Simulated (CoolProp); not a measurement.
A single-stage vapour-compression cycle with the fluid: evaporating at 221.15 K (dew point), condensing at 276.15 K (bubble point), superheat 8 K, subcooling 5 K, compressor efficiency 0.85, no pressure losses. The same conditions are run with several fluids, on thermodynamics alone (safety and materials aside).

Computed with CoolProp (reference Helmholtz-energy equation of state of each fluid (R1234ze(E): Thol 2016; CH3F (R41): Lemmon 2006; R410A: Lemmon 2003; hydrogen chloride: Thol 2018; R143a: Lemmon and Jacobsen 2000; 1-butene: Lemmon 2005)). Blends and air are pseudo-pure fits.

```csv
fluid,cooling COP,pressure ratio,discharge temperature (K),refrigerating effect (kJ/kg),volumetric capacity (kJ/m³)
R1234ze(E),2.82,13.0,301.2,156,175
CH3F (R41),2.54,6.18,362.8,343,2390
R410A,2.73,8.97,335.3,208,809
hydrogen chloride,2.50,5.75,397.6,321,3230
R143a,2.74,8.45,308.8,167,615
1-butene,2.90,13.0,314.3,338,111
```
